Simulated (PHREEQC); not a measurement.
Solution (25 °C): 0.1 mol MgCl2, 0.0041 mol NaHCO3 and 3.8e-05 mol MgSO4 per kg of water. Closed to the air; pH follows from the charge balance.

Computed with PHREEQC (ion-association model, wateq4f.dat).

Each row changes one thing in this solution. No solid was allowed to form.

```tsv
case	pH	ionic strength (mol/kgw)	HCO3- (mol/kgw)	MgHCO3+ (mol/kgw)	CO2 (mol/kgw)	MgCO3 (mol/kgw)	SI of Magnesite (MgCO3)	SI of Brucite (Mg(OH)2)
as made	7.57	0.302	0.00280	0.00107	0.000116	9.66e-5	+1.06	-3.22
NaHCO3 from 0.0041 to 0.00082 mol/kgw	7.52	0.300	0.000559	0.000216	2.55e-5	1.76e-5	+0.33	-3.30
MgCl2 from 0.1 to 0.05 mol/kgw	7.68	0.152	0.00318	0.000693	0.000111	9.00e-5	+1.02	-3.23
0.037 mol/kgw NiSO4 added	(withheld)	0.345	0.000744	0.000230	0.00119	(withheld)	-1.21	-6.51
diluted 10-fold with water	7.85	0.0303	(withheld)	2.37e-5	9.88e-6	5.43e-6	-0.21	-3.40
MgSO4 replaced by NH4HSO4 at the same molality	7.49	0.302	0.00280	0.00107	0.000137	8.17e-5	+0.99	-3.36
temperature from 25 to 75 °C	7.19	(withheld)	0.00247	0.00129	0.000221	0.000106	+1.42	-1.18
```

Problem. Fill in the missing entries.

Solution. 
- 0.037 mol/kgw NiSO4 added, pH: 5.97
- 0.037 mol/kgw NiSO4 added, MgCO3 (mol/kgw): 5.13e-7
- diluted 10-fold with water, HCO3- (mol/kgw): 0.000369
- temperature from 25 to 75 °C, ionic strength (mol/kgw): 0.301

Species that the database lacks are ignored. Some of these states are supersaturated (in Magnesite (slow to form), for instance). In wateq4f.dat the enthalpy of Ni(OH)2 has the wrong sign, so its saturation index can't be trusted away from 25 °C. Constants without temperature data keep their 25 °C values here.
